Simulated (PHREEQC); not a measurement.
Part of a PHREEQC output (ion-association model, phreeqc.dat) (species under 1e-09 mol/kgw left out):

```
Initial solution 1.

-----------------------------Solution composition------------------------------

	Elements           Molality       Moles

	Cl                2.900e-02   2.900e-02
	Na                5.200e-04   5.200e-04
	S(6)              2.503e-01   2.503e-01
	Zn                2.500e-01   2.500e-01

----------------------------Description of solution----------------------------

                                       pH  =   2.184      Charge balance
                                       pe  =   4.000
    Specific Conductance (µS/cm,  46°C)  = 25083
                        Density (g/cm³)  =   1.02935
                               Volume (L)  =   1.01176
                        Activity of water  =   0.994
                 Ionic strength (mol/kgw)  =   4.903e-01
                       Mass of water (kg)  =   1.000e+00
                 Total alkalinity (eq/kg)  =  -2.900e-02
                       Temperature (°C)  =  46.00
                  Electrical balance (eq)  =   6.340e-12
 Percent error, 100*(Cat-|An|)/(Cat+|An|)  =   0.00
                               Iterations  =  12
                                  Total H  = 1.110414e+02
                                  Total O  = 5.650726e+01

----------------------------Distribution of species----------------------------

                                               Log       Log       Log    mole V
   Species          Molality    Activity  Molality  Activity     Gamma  cm³/mol

   H+              8.627e-03   6.543e-03    -2.064    -2.184    -0.120      0.00
   H2O             5.551e+01   9.936e-01     1.744    -0.003     0.000     18.20
Cl            2.900e-02
   Cl-             2.488e-02   1.595e-02    -1.604    -1.797    -0.193     18.99
   ZnCl+           4.028e-03   2.586e-03    -2.395    -2.587    -0.192      0.06
   ZnCl2           4.176e-05   4.675e-05    -4.379    -4.330     0.049     70.48
   ZnCl3-          1.466e-06   9.414e-07    -5.834    -6.026    -0.192     15.29
   ZnCl4-2         4.276e-08   8.794e-09    -7.369    -8.056    -0.687    152.03
   ZnOHCl          1.817e-09   2.034e-09    -8.741    -8.692     0.049     (0)
Na            5.200e-04
   Na+             4.802e-04   3.396e-04    -3.319    -3.469    -0.150      0.11
   NaSO4-          3.985e-05   2.727e-05    -4.400    -4.564    -0.165     19.36
S(6)          2.503e-01
   ZnSO4           8.737e-02   9.782e-02    -1.059    -1.010     0.049     19.13
   SO4-2           7.198e-02   1.415e-02    -1.143    -1.849    -0.707     19.06
   Zn(SO4)2-2      3.525e-02   9.672e-03    -1.453    -2.014    -0.562      4.74
   HSO4-           2.037e-02   1.475e-02    -1.691    -1.831    -0.140     41.88
   NaSO4-          3.985e-05   2.727e-05    -4.400    -4.564    -0.165     19.36
Zn            2.500e-01
   Zn+2            1.233e-01   2.536e-02    -0.909    -1.596    -0.687    -25.15
   ZnSO4           8.737e-02   9.782e-02    -1.059    -1.010     0.049     19.13
   Zn(SO4)2-2      3.525e-02   9.672e-03    -1.453    -2.014    -0.562      4.74
   ZnCl+           4.028e-03   2.586e-03    -2.395    -2.587    -0.192      0.06
   ZnCl2           4.176e-05   4.675e-05    -4.379    -4.330     0.049     70.48
   ZnCl3-          1.466e-06   9.414e-07    -5.834    -6.026    -0.192     15.29
   ZnCl4-2         4.276e-08   8.794e-09    -7.369    -8.056    -0.687    152.03
   ZnOH+           2.584e-08   1.870e-08    -7.588    -7.728    -0.140     (0)
   ZnOHCl          1.817e-09   2.034e-09    -8.741    -8.692     0.049     (0)

------------------------------Saturation indices-------------------------------

  Phase               SI** log IAP   log K(319 K,   1 atm)

  H2(g)           -12.47    -15.60   -3.13  H2
  H2O(g)           -1.01     -0.00    1.00  H2O
  Halite           -6.85     -5.27    1.59  NaCl
  O2(g)           -51.83    -54.85   -3.01  O2
  Zn(OH)2(e)       -8.73      2.77   11.50  Zn(OH)2

**For a gas, SI = log10(fugacity). Fugacity = pressure * phi / 1 atm.
  For ideal gases, phi = 1.
```

Task: What share of the Cl does its main species hold, and what mean charge does dissolved Cl carry?

Result: Cl- holds 86 % of the Cl; over all its species the charge per Cl is -0.72.

Precipitation was switched off in this run. At this temperature some constants are extrapolated from 25 °C, and those without enthalpy data are left unchanged. Rows of some solids may be left out of the saturation table. The pe isn't typed and stays at its default of 4, so the indices of metals, sulfur and redox gases mean little. The printed conductance leaves out ions that have no diffusion coefficient in the database. Solids whose constants lack an enthalpy keep their 25 °C log K in the table.
